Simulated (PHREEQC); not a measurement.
PHREEQC input (ion-association model, phreeqc.dat):

```
SOLUTION 1
  temp 25
  units mmol/kgw
  pH 7 charge
  S(6) 8.5
  Zn 8.5
  Cl 26
  Ca 13
END
```

Output (species under 1e-08 mol/kgw left out):

```
Initial solution 1.

-----------------------------Solution composition------------------------------

	Elements           Molality       Moles

	Ca                1.300e-02   1.300e-02
	Cl                2.600e-02   2.600e-02
	S(6)              8.500e-03   8.500e-03
	Zn                8.500e-03   8.500e-03

----------------------------Description of solution----------------------------

                                       pH  =   5.690      Charge balance
                                       pe  =   4.000
    Specific Conductance (µS/cm,  25°C)  = 3807
                        Density (g/cm³)  =   0.99962
                               Volume (L)  =   1.00319
                        Activity of water  =   0.999
                 Ionic strength (mol/kgw)  =   5.862e-02
                       Mass of water (kg)  =   1.000e+00
                 Total alkalinity (eq/kg)  =   6.625e-14
                       Temperature (°C)  =  25.00
                  Electrical balance (eq)  =   8.796e-13
 Percent error, 100*(Cat-|An|)/(Cat+|An|)  =   0.00
                               Iterations  =   5
                                  Total H  = 1.110124e+02
                                  Total O  = 5.554022e+01

----------------------------Distribution of species----------------------------

                                               Log       Log       Log    mole V
   Species          Molality    Activity  Molality  Activity     Gamma  cm³/mol

   H+              2.412e-06   2.043e-06    -5.618    -5.690    -0.072      0.00
   H2O             5.551e+01   9.991e-01     1.744    -0.000     0.000     18.07
Ca            1.300e-02
   Ca+2            1.108e-02   5.020e-03    -1.956    -2.299    -0.344    -17.58
   CaSO4           1.922e-03   1.948e-03    -2.716    -2.710     0.006      7.50
   CaHSO4+         3.222e-08   2.616e-08    -7.492    -7.582    -0.090     (0)
Cl            2.600e-02
   Cl-             2.579e-02   2.073e-02    -1.589    -1.683    -0.095     18.27
   ZnCl+           2.062e-04   1.662e-04    -3.686    -3.779    -0.094    -13.96
   ZnCl2           3.559e-06   3.607e-06    -5.449    -5.443     0.006    102.03
   ZnOHCl          9.863e-07   9.998e-07    -6.006    -6.000     0.006     (0)
   ZnCl3-          1.041e-07   8.389e-08    -6.983    -7.076    -0.094     16.73
S(6)          8.500e-03
   SO4-2           4.950e-03   2.182e-03    -2.305    -2.661    -0.356     15.31
   CaSO4           1.922e-03   1.948e-03    -2.716    -2.710     0.006      7.50
   ZnSO4           1.503e-03   1.524e-03    -2.823    -2.817     0.006     21.71
   Zn(SO4)2-2      6.217e-05   2.702e-05    -4.206    -4.568    -0.362    -11.91
   HSO4-           5.338e-07   4.335e-07    -6.273    -6.363    -0.090     40.47
   CaHSO4+         3.222e-08   2.616e-08    -7.492    -7.582    -0.090     (0)
Zn            8.500e-03
   Zn+2            6.722e-03   2.979e-03    -2.173    -2.526    -0.353    -24.82
   ZnSO4           1.503e-03   1.524e-03    -2.823    -2.817     0.006     21.71
   ZnCl+           2.062e-04   1.662e-04    -3.686    -3.779    -0.094    -13.96
   Zn(SO4)2-2      6.217e-05   2.702e-05    -4.206    -4.568    -0.362    -11.91
   ZnCl2           3.559e-06   3.607e-06    -5.449    -5.443     0.006    102.03
   ZnOH+           1.967e-06   1.597e-06    -5.706    -5.797    -0.090     (0)
   ZnOHCl          9.863e-07   9.998e-07    -6.006    -6.000     0.006     (0)
   ZnCl3-          1.041e-07   8.389e-08    -6.983    -7.076    -0.094     16.73

------------------------------Saturation indices-------------------------------

  Phase               SI** log IAP   log K(298 K,   1 atm)

  Gypsum           -0.38     -4.96   -4.58  CaSO4:2H2O
  H2(g)           -19.43    -22.53   -3.10  H2
  H2O(g)           -1.50     -0.00    1.50  H2O
  O2(g)           -44.43    -47.32   -2.89  O2
  Zn(OH)2(e)       -2.65      8.85   11.50  Zn(OH)2

**For a gas, SI = log10(fugacity). Fugacity = pressure * phi / 1 atm.
  For ideal gases, phi = 1.
```

This is a speciation only: nothing precipitates in the calculation. Complexes and solids missing from the database can't appear. Rows of some solids may be left out of the saturation table. The pe isn't typed and stays at its default of 4, so the indices of metals, sulfur and redox gases mean little.
